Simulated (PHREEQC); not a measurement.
PHREEQC input (ion-association model, phreeqc.dat):

```
SOLUTION 1
  temp 80
  units mmol/kgw
  pH 7 charge
END
USE solution 1
INCREMENTAL_REACTIONS true
KINETICS 1
  Quartz
    -formula SiO2
    -m0 0.014
    -parms 1.7 1
  -steps 100000 58000 93000 147000 233000 369000 580000 930000 1.47e+06 2.33e+06 3.69e+06 5.8e+06 9.3e+06 1.47e+07 2.33e+07 3.69e+07
  -cvode true
EQUILIBRIUM_PHASES 1
  O2(g) -0.68 10
SELECTED_OUTPUT 1
  -reset false
  -pH true
  -pe true
  -ionic_strength true
  -water true
  -kinetic_reactants Quartz
  -totals Si
  -molalities H+ H4SiO4 OH- O2 H3SiO4- H2SiO4-2
  -saturation_indices Quartz
PRINT
  -reset false
END
```

Selected output (columns that matter, 16 of 16 rows; time (s) added in front):

```
time (s)	pH	mu	Si	m_H+	m_H4SiO4	m_OH-	si_Quartz	k_Quartz	dk_Quartz
100000	6.2944	5.082e-07	1.3797e-08	5.082e-07	1.3781e-08	5.0819e-07	-4.5641	0.014	-1.3797e-08
158000	6.2944	5.0821e-07	2.1799e-08	5.0821e-07	2.1774e-08	5.0818e-07	-4.3654	0.014	-8.0023e-09
251000	6.2944	5.0821e-07	3.463e-08	5.0821e-07	3.459e-08	5.0817e-07	-4.1644	0.014	-1.2831e-08
398000	6.2943	5.0823e-07	5.4911e-08	5.0822e-07	5.4847e-08	5.0816e-07	-3.9642	0.014	-2.028e-08
631000	6.2943	5.0824e-07	8.7053e-08	5.0824e-07	8.6953e-08	5.0814e-07	-3.7641	0.014	-3.2142e-08
1e+06	6.2943	5.0827e-07	1.3795e-07	5.0827e-07	1.3779e-07	5.0811e-07	-3.5641	0.014	-5.0898e-08
1.58e+06	6.2943	5.0832e-07	2.1794e-07	5.0832e-07	2.1769e-07	5.0807e-07	-3.3655	0.014	-7.9988e-08
2.51e+06	6.2942	5.0839e-07	3.4616e-07	5.0839e-07	3.4576e-07	5.0799e-07	-3.1646	0.014	-1.2822e-07
3.98e+06	6.2941	5.0851e-07	5.4877e-07	5.0851e-07	5.4814e-07	5.0788e-07	-2.9645	0.013999	-2.026e-07
6.31e+06	6.2939	5.0869e-07	8.6973e-07	5.0869e-07	8.6873e-07	5.0769e-07	-2.7645	0.013999	-3.2096e-07
1e+07	6.2937	5.0899e-07	1.3776e-06	5.0899e-07	1.376e-06	5.074e-07	-2.5647	0.013999	-5.0788e-07
1.58e+07	6.2933	5.0944e-07	2.1748e-06	5.0944e-07	2.1723e-06	5.0695e-07	-2.3664	0.013998	-7.9722e-07
2.51e+07	6.2927	5.1018e-07	3.4504e-06	5.1018e-07	3.4465e-06	5.0622e-07	-2.166	0.013997	-1.2756e-06
3.98e+07	6.2917	5.1133e-07	5.4599e-06	5.1133e-07	5.4537e-06	5.0508e-07	-1.9667	0.013995	-2.0095e-06
6.31e+07	6.2902	5.1314e-07	8.6283e-06	5.1314e-07	8.6184e-06	5.033e-07	-1.7679	0.013991	-3.1684e-06
1e+08	6.2878	5.1597e-07	1.3604e-05	5.1597e-07	1.3589e-05	5.0054e-07	-1.5702	0.013986	-4.9758e-06
```

Complexes and solids missing from the database can't appear. Constants without temperature data keep their 25 °C values here.
